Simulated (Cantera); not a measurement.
# Thermodynamics of hydrogen reduction and annealing atmospheres, feed FeS2 + H2

A closed system holds: 1 mol FeS2, a varied amount of H2, equilibrated at 100000 Pa.

Method: chemical equilibrium by Gibbs-energy minimisation in Cantera with the NASA 1993 tables (ideal gas, pure condensed phases). Candidate condensed phases: Fe, FeS, FeS2, S; 8 gas species. FeS: taken at fixed stoichiometry. The numbers say what is thermodynamically allowed, not how fast it happens.

Question: Map the stable condensed phases over T = 650, 750, 850, 950, 1050, 1150, 1250, 1350, 1450, 1550, 1650, 1750, 1850, 1950 K and n(H2) in mol = 0.41, 0.58, 0.84, 1.2, 1.7, 2.4, 3.5, 5, 7.2, 10, 15, 21.

Answer: 
```
T in K \ n(H2) in mol
         0.41 0.58 0.84  1.2  1.7  2.4  3.5    5  7.2   10   15   21
   1950     A    A    A    A    A    A    A    A    A    A    A    A
   1850     A    A    A    A    A    A    A    A    A    A    A    A
   1750     A    A    A    A    A    A    A    A    A    A    A    A
   1650     A    A    A    A    A    A    A    A    A    A    A    A
   1550     A    A    A    A    A    A    A    A    A    A    A    A
   1450     A    A    A    A    A    A    A    A    A    A    A    A
   1350     A    A    A    A    A    A    A    A    A    A    A    A
   1250     A    A    A    A    A    A    A    A    A    A    A    A
   1150     A    A    A    A    A    A    A    A    A    A    A    A
   1050     A    A    A    A    A    A    A    A    A    A    A    A
    950     B    B    B    A    A    A    A    A    A    A    A    A
    850     B    B    B    A    A    A    A    A    A    A    A    A
    750     B    B    B    A    A    A    A    A    A    A    A    A
    650     B    B    B    B    A    A    A    A    A    A    A    A
```
A: FeS; B: FeS + FeS2.
